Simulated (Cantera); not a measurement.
An isothermal, constant-pressure homogeneous reactor starts with CH4 : CO2 = 1 : 2.6 (molar parts), at 1448 K and 1000000 Pa. Integrator tolerance rtol = 1e-08.

Cantera simulation using GRI-Mech 3.0 (53 species, 325 reactions); the numbers are that mechanism's predictions, not measurements.

Question: What does this change do: temperature 1448 to 1975 K?

Answer: 
```
quantity                                              before                                      after
------------------  ----------------------------------------  -----------------------------------------
x(CH4) at 2.00 s      0.0569 (gas-phase equilibrium 2.80e-5)    1.01e-7 (gas-phase equilibrium 1.09e-7)
x(CO2) at 2.00 s         0.357 (gas-phase equilibrium 0.142)        0.112 (gas-phase equilibrium 0.112)
x(HO2) at 2.00 s       <1e-12 (gas-phase equilibrium <1e-12)  1.18e-11 (gas-phase equilibrium 1.18e-11)
x(H2O2) at 2.00 s      <1e-12 (gas-phase equilibrium <1e-12)  6.74e-11 (gas-phase equilibrium 6.74e-11)
x(CH2CO) at 2.00 s  3.83e-5 (gas-phase equilibrium 8.01e-10)  9.96e-11 (gas-phase equilibrium 1.07e-10)
x(H2O) at 2.00 s         0.192 (gas-phase equilibrium 0.144)        0.174 (gas-phase equilibrium 0.174)
```

Question: What does this change do: CO2 2.6 to 0.33 parts?

Answer: 
```csv
quantity,before,after
x(CH4) at 2.00 s,0.0569 (gas-phase equilibrium 2.80e-5),0.335 (gas-phase equilibrium 0.287)
x(CO2) at 2.00 s,0.357 (gas-phase equilibrium 0.142),0.0468 (gas-phase equilibrium 1.73e-5)
x(HO2) at 2.00 s,<1e-12 (gas-phase equilibrium <1e-12),<1e-12 (gas-phase equilibrium <1e-12)
x(H2O2) at 2.00 s,<1e-12 (gas-phase equilibrium <1e-12),<1e-12 (gas-phase equilibrium <1e-12)
x(CH2CO) at 2.00 s,3.83e-5 (gas-phase equilibrium 8.01e-10),1.43e-5 (gas-phase equilibrium 3.05e-6)
x(H2O) at 2.00 s,0.192 (gas-phase equilibrium 0.144),0.132 (gas-phase equilibrium 4.70e-5)
```
GRI-Mech 3.0 stops at C3 and has no aromatics, soot or wall deposition, so with more carbon than oxygen in the feed, carbon stays in small species such as C2H2 where larger ones or solid carbon would form.

Question: What does this change do: temperature 1448 to 1700 K?

Answer: 
```json
[
 {"quantity": "x(CH4) at 2.00 s", "before": "0.0569 (gas-phase equilibrium 2.80e-5)", "after": "0.000193 (gas-phase equilibrium 1.26e-6)"},
 {"quantity": "x(CO2) at 2.00 s", "before": "0.357 (gas-phase equilibrium 0.142)", "after": "0.125 (gas-phase equilibrium 0.125)"},
 {"quantity": "x(HO2) at 2.00 s", "before": "<1e-12 (gas-phase equilibrium <1e-12)", "after": "<1e-12 (gas-phase equilibrium <1e-12)"},
 {"quantity": "x(H2O2) at 2.00 s", "before": "<1e-12 (gas-phase equilibrium <1e-12)", "after": "1.54e-12 (gas-phase equilibrium 1.55e-12)"},
 {"quantity": "x(CH2CO) at 2.00 s", "before": "3.83e-5 (gas-phase equilibrium 8.01e-10)", "after": "3.77e-8 (gas-phase equilibrium 2.57e-10)"},
 {"quantity": "x(H2O) at 2.00 s", "before": "0.192 (gas-phase equilibrium 0.144)", "after": "0.161 (gas-phase equilibrium 0.161)"}
]
```
